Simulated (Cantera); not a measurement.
Input: 1 mol Fe, 19 mol CO, 1.9 mol NH3, held at 2000 K and 2.30 bar.

Cantera equilibrium calculation (NASA polynomials, part measured and part estimated; ideal gas, pure solids and liquids). Candidate condensed phases: C, C6H6, C7H8, C8H18, Fe, Fe(CO)5, FeO, Fe(OH)2, Fe(OH)3, Fe2O3, Fe3O4, H2O; 140 gas species. Rates play no part.

Base state: CO 0.833, H2 0.125, N2 0.0415, H 0.000378, HCN 0.000256, CO2 0.000169, Fe 0.000159, H2O 0.000116 (mole fractions); condensed: Fe(l).

Task: What changes in the equilibrium state with this change: NH3 from 1.9 to 18 mol?

Result: 
| species | before | after |
|---|---|---|
| H2 | 0.125 | 0.490 |
| CO | 0.833 | 0.345 |
| N2 | 0.0415 | 0.163 |
| Fe | 0.000159 | 0.000159 |
| CH4 | 3.65e-6 | 2.47e-5 |
| H2O | 0.000116 | 0.000432 |
| CO2 | 0.000169 | 6.64e-5 |
| Fe(l), mol | 0.996 | 0.991 |

Task: What changes in the equilibrium state with this change: temperature from 2000 K to 750 K?

Result: 
| species | before | after |
|---|---|---|
| CO2 | 0.000169 | 0.660 |
| H2O | 0.000116 | 0.185 |
| N2 | 0.0415 | 0.0821 |
| CO | 0.833 | 0.0227 |
| CH4 | 3.65e-6 | 0.0112 |
| H2 | 0.125 | 0.0390 |
| Fe | 0.000159 | <1e-9 |
| H | 0.000378 | <1e-9 |
| HCN | 0.000256 | 1.39e-9 |
| HNC | 1.45e-5 | <1e-9 |
| NH3 | 4.14e-7 | 2.59e-5 |
| Fe(l), mol | 0.996 | 0 |
| C(graphite), mol | 0 | 11.0 |
| Fe3O4(s), mol | 0 | 0.333 |
